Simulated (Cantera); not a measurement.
Cantera run, input and output.

```python
import numpy as np
import cantera as ct

gas = ct.Solution("gri30.yaml")
gas.TPX = 500, 1000000, {'C2H6': 1, 'O2': 7.45, 'N2': 28}
inlet = ct.Reservoir(gas, clone=True)
gas.equilibrate("HP")  # start burning
reactor = ct.IdealGasConstPressureReactor(gas, energy="on", clone=False)
exhaust = ct.Reservoir(gas, clone=True)
tau = [0.049, 0.026, 0.014, 0.0072, 0.0038, 0.002, 0.0011, 0.00056, 0.0003, 0.00016, 8.3e-05, 4.4e-05][0]
for a, b in ((inlet, reactor), (reactor, exhaust)):
    ct.MassFlowController(a, b, mdot=lambda t: reactor.mass / tau)
net = ct.ReactorNet([reactor])
show = ['C2H6', 'O2', 'OH', 'HCN', 'H2', 'HO2', 'H2O2']

rows = []
print(f"{'tau/s':>10s}{'T/K':>9s}" + "".join(f"{s:>11s}" for s in show))
for tau in [0.049, 0.026, 0.014, 0.0072, 0.0038, 0.002, 0.0011, 0.00056, 0.0003, 0.00016, 8.3e-05, 4.4e-05]:
    net.initial_time = 0.0
    net.advance(30 * tau)
    before = gas.X
    net.advance(40 * tau)
    drift = np.max(np.abs(gas.X - before) / (gas.X + 1e-9))
    rows.append([gas.T, *gas[show].X, drift])
    print(f"{tau:10.3e}{gas.T:9.1f}" + "".join(f"{x:11.3e}" for x in gas[show].X))
```

Result:

```
     tau/s      T/K       C2H6         O2         OH        HCN         H2        HO2       H2O2
 4.900e-02   1604.5  2.225e-06  1.070e-01  1.780e-04  7.936e-10  6.477e-06  2.741e-06  1.357e-07
 2.600e-02   1603.0  3.567e-06  1.071e-01  2.077e-04  1.162e-09  9.903e-06  4.231e-06  1.822e-07
 1.400e-02   1600.8  5.658e-06  1.072e-01  2.405e-04  1.658e-09  1.517e-05  6.547e-06  2.437e-07
 7.200e-03   1597.1  9.356e-06  1.074e-01  2.780e-04  2.313e-09  2.436e-05  1.059e-05  3.347e-07
 3.800e-03   1591.1  1.545e-05  1.078e-01  3.119e-04  2.947e-09  3.928e-05  1.710e-05  4.596e-07
 2.000e-03   1580.6  2.673e-05  1.084e-01  3.331e-04  3.387e-09  6.620e-05  2.854e-05  6.580e-07
 1.100e-03   1560.8  4.989e-05  1.097e-01  3.143e-04  3.357e-09  1.187e-04  4.978e-05  1.064e-06
 5.600e-04    500.0  2.743e-02  2.044e-01 -4.570e-31 -4.977e-22 -1.251e-16 -1.662e-18 -4.247e-17
 3.000e-04    500.0  2.743e-02  2.044e-01  2.389e-34  2.386e-25  5.997e-20  7.969e-22  2.036e-20
 1.600e-04    500.0  2.743e-02  2.044e-01  1.933e-35  1.374e-26  3.453e-21  4.589e-23  1.172e-21
 8.300e-05    500.0  2.743e-02  2.044e-01  2.779e-35  8.678e-28  2.181e-22  2.899e-24  7.405e-23
 4.400e-05    500.0  2.743e-02  2.044e-01  3.856e-36  5.482e-29  1.378e-23  1.831e-25  4.677e-24
```

Detailed kinetics in Cantera: GRI-Mech 3.0 (53 species, 325 reactions).
